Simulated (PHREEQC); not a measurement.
0.013 mol of Pyrite (FeS2) reacts with 1 kg of water holding 0.00085 mol CaCl2 at 25 °C by the database's rate law, with log area 0.9 (m² per mol), exponents 0.67, 0.5 (O2) and -0.11 (H+). Oxygen alone is held at its pressure in air (log pO2 = -0.68). CO2 from the air is kept out. Solids allowed: Gypsum, Fe(OH)3(a). Others were left out.

Base run: PHREEQC, ion-association model, phreeqc.dat. Each further column changes one thing. The table gives pH.

| time (s) | base | surface area ten times larger |
|---|---|---|
| 18750 | 5.54 | 4.63 |
| 56250 | 5.10 | 4.22 |
| 75000 | 4.99 | 4.12 |
| 112500 | 4.83 | 3.97 |
| 150000 | 4.72 | 3.87 |
| 168800 | 4.68 | 3.83 |
| 206200 | 4.60 | 3.76 |
| 243800 | 4.54 | 3.71 |
| 262500 | 4.51 | 3.69 |
| 300000 | 4.46 | 3.64 |
